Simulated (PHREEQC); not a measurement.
Part of a PHREEQC output (ion-association model, wateq4f.dat) (species under 1e-09 mol/kgw left out):

```
Initial solution 1.

-----------------------------Solution composition------------------------------

	Elements           Molality       Moles

	Cl                2.500e-01   2.500e-01
	Cu(2)             3.200e-03   3.200e-03
	K                 2.500e-01   2.500e-01
	N(5)              1.300e-03   1.300e-03
	S(6)              3.200e-03   3.200e-03

----------------------------Description of solution----------------------------

                                       pH  =   3.067      Charge balance
                                       pe  =   4.000
                        Activity of water  =   0.991
                 Ionic strength (mol/kgw)  =   2.565e-01
                       Mass of water (kg)  =   1.000e+00
                 Total alkalinity (eq/kg)  =  -1.300e-03
                       Temperature (°C)  =  80.00
                  Electrical balance (eq)  =   2.372e-12
 Percent error, 100*(Cat-|An|)/(Cat+|An|)  =   0.00
                               Iterations  =   9
                                  Total H  = 1.110137e+02
                                  Total O  = 5.552292e+01

----------------------------Distribution of species----------------------------

                                               Log       Log       Log    mole V
   Species          Molality    Activity  Molality  Activity     Gamma  cm³/mol

   H+              1.114e-03   8.573e-04    -2.953    -3.067    -0.114      0.00
   H2O             5.551e+01   9.914e-01     1.744    -0.004     0.000     18.54
Cl            2.500e-01
   Cl-             2.478e-01   1.648e-01    -0.606    -0.783    -0.177     (0)
   CuCl+           1.894e-03   1.275e-03    -2.723    -2.894    -0.172     (0)
   CuCl2           1.758e-04   1.865e-04    -3.755    -3.729     0.026     (0)
   CuCl3-          3.687e-07   2.483e-07    -6.433    -6.605    -0.172     (0)
   CuCl4-2         2.525e-09   6.010e-10    -8.598    -9.221    -0.623     (0)
Cu(2)         3.200e-03
   CuCl+           1.894e-03   1.275e-03    -2.723    -2.894    -0.172     (0)
   Cu+2            1.101e-03   2.959e-04    -2.958    -3.529    -0.571     (0)
   CuCl2           1.758e-04   1.865e-04    -3.755    -3.729     0.026     (0)
   CuSO4           2.930e-05   3.109e-05    -4.533    -4.507     0.026     (0)
   CuCl3-          3.687e-07   2.483e-07    -6.433    -6.605    -0.172     (0)
   CuOH+           5.081e-09   3.422e-09    -8.294    -8.466    -0.172     (0)
   CuCl4-2         2.525e-09   6.010e-10    -8.598    -9.221    -0.623     (0)
   Cu2(OH)2+2      2.014e-09   5.149e-10    -8.696    -9.288    -0.592     (0)
K             2.500e-01
   K+              2.486e-01   1.654e-01    -0.604    -0.781    -0.177     (0)
   KSO4-           1.379e-03   9.756e-04    -2.860    -3.011    -0.150     (0)
N(5)          1.300e-03
   NO3-            1.300e-03   8.372e-04    -2.886    -3.077    -0.191     (0)
S(6)          3.200e-03
   SO4-2           1.606e-03   3.734e-04    -2.794    -3.428    -0.634     (0)
   KSO4-           1.379e-03   9.756e-04    -2.860    -3.011    -0.150     (0)
   HSO4-           1.858e-04   1.275e-04    -3.731    -3.894    -0.163     (0)
   CuSO4           2.930e-05   3.109e-05    -4.533    -4.507     0.026     (0)

------------------------------Saturation indices-------------------------------

  Phase               SI** log IAP   log K(353 K,   1 atm)

  Antlerite       -10.05     -1.76    8.29  Cu3(OH)4SO4
  Atacamite        -3.86      1.35    5.21  Cu2(OH)3Cl
  Brochantite     -14.50      0.84   15.34  Cu4(OH)6SO4
  Chalcanthite     -4.50     -6.98   -2.48  CuSO4:5H2O
  Cu(OH)2          -4.30      2.60    6.90  Cu(OH)2
  Cu2(OH)3NO3      -8.20     -0.95    7.26  Cu2(OH)3NO3
  CuOCuSO4        -11.82     -4.36    7.47  CuO:CuSO4
  CuSO4            -7.90     -6.96    0.94  CuSO4
  H2(g)           -14.13    -17.48   -3.35  H2
  H2O(g)           -0.31     -0.00    0.31  H2O
  Langite         -11.44      0.83   12.27  Cu4(OH)6SO4:H2O
  Melanothallite   -7.42     -5.09    2.32  CuCl2
  O2(g)           -39.33    -42.43   -3.11  O2
  Tenorite         -3.28      2.60    5.88  CuO

**For a gas, SI = log10(fugacity). Fugacity = pressure * phi / 1 atm.
  For ideal gases, phi = 1.
```

Problem. What share of the S does its main species hold, and what mean charge does dissolved S carry?

Solution. SO4-2 holds 50 % of the S; over all its species the charge per S is -1.49.

No solid was allowed to form. At this temperature some constants are extrapolated from 25 °C, and those without enthalpy data are left unchanged. Rows of some solids may be left out of the saturation table. The pe isn't typed and stays at its default of 4, so the indices of metals, sulfur and redox gases mean little. Solids whose constants lack an enthalpy keep their 25 °C log K in the table.
